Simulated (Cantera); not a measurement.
What does this Cantera script print?

```python
import numpy as np
import cantera as ct

gas_names = """
    C CCL CCL2 CCL3 CCL4 CH CHCL CHCL3 CH2 CH2CL2 CH3 CH3CL CH4 C2 C2CL2 C2CL4 C2CL6 C2H C2HCL
    C2H2,acetylene C2H2,vinylidene C2H3,vinyl C2H4 C2H5 C2H6 C3 C3H3,propargyl C3H4,allene C3H4,propyne
    C3H4,cyclo- C3H5,allyl C3H6,propylene C3H6,cyclo- C3H7,n-propyl C3H7,i-propyl C3H8 C4 C4H2
    C4H4,1,3-cyclo- C4H6,butadiene C4H6,2-butyne C4H6,cyclo- C4H8,1-butene C4H8,cis2-buten
    C4H8,tr2-butene C4H8,isobutene C4H8,cyclo- C4H9,n-butyl C4H9,i-butyl C4H9,s-butyl C4H9,t-butyl
    C4H10,isobutane C4H10,n-butane C5 C5H6,1,3cyclo- C5H8,cyclo- C5H10,1-pentene C5H10,cyclo-
    C5H11,pentyl C5H11,t-pentyl C5H12,n-pentane C5H12,i-pentane CH3C(CH3)2CH3 C6H2 C6H5,phenyl C6H6
    C6H10,cyclo- C6H12,1-hexene C6H12,cyclo- C6H13,n-hexyl C7H7,benzyl C7H8 C7H14,1-heptene
    C7H15,n-heptyl C7H16,n-heptane C8H8,styrene C8H10,ethylbenz C8H16,1-octene C8H17,n-octyl
    C8H18,isooctane C8H18,n-octane C9H19,n-nonyl C10H8,naphthale C10H21,n-decyl C12H9,o-bipheny
    C12H10,bipheny CL CL2 H HCL H2 Si SiC SiC2 SiC4H12 SiCL SiCL2 SiCL3 SiCL4 SiH SiHCL3 SiH2 SiH2CL2
    SiH3 SiH3CL SiH4 Si2 Si2C Si3
""".split()
cond_names = """
    C(gr) C6H6(L) C7H8(L) C8H18(L),n-octa Si(cr) Si(L) SiC(b)
""".split()


def load(file, names, dense=False):
    # The tables refer to 1 bar. Condensed volumes are neglected.
    table = {s.name: s for s in ct.Species.list_from_file(file)}
    out = []
    for n in names:
        d = dict(table[n].input_data)
        d["thermo"] = dict(d["thermo"], **{"reference-pressure": 1e5})
        if dense:
            d["equation-of-state"] = {"model": "constant-volume", "density": "1e6 g/cm^3"}
        out.append(ct.Species.from_dict(d))
    return out


gas = ct.Solution(thermo="ideal-gas", species=load("nasa_gas.yaml", gas_names))
cond = {s.name: ct.Solution(thermo="fixed-stoichiometry", species=[s], name=s.name)
        for s in load("nasa_condensed.yaml", cond_names, dense=True)}
atoms = {
    'SiH2Cl2': {'Si': 1, 'H': 2, 'CL': 2},
    'CH4': {'C': 1, 'H': 4},
    'H2': {'H': 2},
}
top_T = {'C(gr)': 4500, 'SiC(b)': 3050}  # K; cautious upper limits of use, not melting points


def equilibrate(T, P, feed):
    n = {}
    for name, mol in feed.items():
        for a, k in atoms[name].items():
            n[a] = n.get(a, 0.0) + k * mol
    gas.TPX = T, P, n
    mass = sum(n.values()) * gas.mean_molecular_weight
    gas.equilibrate("TP")
    valid = [c for c in cond.values() if c.min_temp <= T <= top_T.get(c.name, c.max_temp)]
    mix = ct.Mixture([(gas, mass / gas.mean_molecular_weight)] + [(c, 0.0) for c in valid])
    mix.T, mix.P = T, P
    mix.equilibrate("TP", solver="vcs", rtol=1e-11, max_steps=5000)
    return mix


results = []
P = 133.322  # Pa
for T in [2025, 2075, 2125, 2175, 2225, 2275, 2325, 2375, 2425]:
    for m in [0.025, 0.033, 0.045, 0.061, 0.082, 0.11, 0.15, 0.2, 0.27, 0.37]:
        feed = {'SiH2Cl2': 1, 'CH4': m, 'H2': 51}  # mol
        mix = equilibrate(T, P, feed)
        results.append((T, P, feed, dict(zip(mix.species_names, mix.species_moles))))

for T, P, feed, n in results:
    print(f"{T:7g} {feed['CH4']:10.4g}  " + (" + ".join(c for c in cond_names if n.get(c, 0) > 1e-12) or "gas only"))
```

Output:

```
   2025      0.025  gas only
   2025      0.033  SiC(b)
   2025      0.045  SiC(b)
   2025      0.061  SiC(b)
   2025      0.082  SiC(b)
   2025       0.11  SiC(b)
   2025       0.15  SiC(b)
   2025        0.2  SiC(b)
   2025       0.27  SiC(b)
   2025       0.37  SiC(b)
   2075      0.025  gas only
   2075      0.033  gas only
   2075      0.045  gas only
   2075      0.061  SiC(b)
   2075      0.082  SiC(b)
   2075       0.11  SiC(b)
   2075       0.15  SiC(b)
   2075        0.2  SiC(b)
   2075       0.27  SiC(b)
   2075       0.37  SiC(b)
   2125      0.025  gas only
   2125      0.033  gas only
   2125      0.045  gas only
   2125      0.061  gas only
   2125      0.082  gas only
   2125       0.11  gas only
   2125       0.15  gas only
   2125        0.2  SiC(b)
   2125       0.27  SiC(b)
   2125       0.37  SiC(b)
   2175      0.025  gas only
   2175      0.033  gas only
   2175      0.045  gas only
   2175      0.061  gas only
   2175      0.082  gas only
   2175       0.11  gas only
   2175       0.15  gas only
   2175        0.2  gas only
   2175       0.27  gas only
   2175       0.37  gas only
   2225      0.025  gas only
   2225      0.033  gas only
   2225      0.045  gas only
   2225      0.061  gas only
   2225      0.082  gas only
   2225       0.11  gas only
   2225       0.15  gas only
   2225        0.2  gas only
   2225       0.27  gas only
   2225       0.37  gas only
   2275      0.025  gas only
   2275      0.033  gas only
   2275      0.045  gas only
   2275      0.061  gas only
   2275      0.082  gas only
   2275       0.11  gas only
   2275       0.15  gas only
   2275        0.2  gas only
   2275       0.27  gas only
   2275       0.37  gas only
   2325      0.025  gas only
   2325      0.033  gas only
   2325      0.045  gas only
   2325      0.061  gas only
   2325      0.082  gas only
   2325       0.11  gas only
   2325       0.15  gas only
   2325        0.2  gas only
   2325       0.27  gas only
   2325       0.37  gas only
   2375      0.025  gas only
   2375      0.033  gas only
   2375      0.045  gas only
   2375      0.061  gas only
   2375      0.082  gas only
   2375       0.11  gas only
   2375       0.15  gas only
   2375        0.2  gas only
   2375       0.27  gas only
   2375       0.37  gas only
   2425      0.025  gas only
   2425      0.033  gas only
   2425      0.045  gas only
   2425      0.061  gas only
   2425      0.082  gas only
   2425       0.11  gas only
   2425       0.15  gas only
   2425        0.2  gas only
   2425       0.27  gas only
   2425       0.37  gas only
```

Equilibrium computed with Cantera from the NASA thermochemical tables; the gas is ideal and each condensed phase is pure. The tables' values for SiCl3 are old estimates.
